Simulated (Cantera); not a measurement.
Cantera with NASA thermochemical tables; ideal gases at 1 bar, condensed phases pure. Values are per mole of reaction as written; species without (g) are pure solids or liquids, kept so even where they would boil at 1 bar.

### Question
Between 1198 and 1448 K, where is each reaction favourable under standard conditions?
- 3 CO(g) + 6 Na(g) + 2 O3(g) = 3 Na2CO3
- Na2CO3 = O2(g) + CO(g) + 2 Na
- 2 Na2CO3 + C = 3 CO2(g) + 4 Na(g)

### Answer
- 3 CO(g) + 6 Na(g) + 2 O3(g) = 3 Na2CO3: ΔG° is -2195 kJ at 1198 K and -1875 kJ at 1448 K; it stays negative (K > 1). ΔH° is -3697 kJ and ΔS° -1258 J/K at 1448 K.
- Na2CO3 = O2(g) + CO(g) + 2 Na: ΔG° is 587 kJ at 1198 K and 510 kJ at 1448 K; it stays positive (K < 1). ΔH° is 947 kJ and ΔS° 302 J/K at 1448 K.
- 2 Na2CO3 + C = 3 CO2(g) + 4 Na(g): ΔG° is 411 kJ at 1198 K and 219 kJ at 1448 K; it stays positive (K < 1). ΔH° is 1315 kJ and ΔS° 757 J/K at 1448 K.
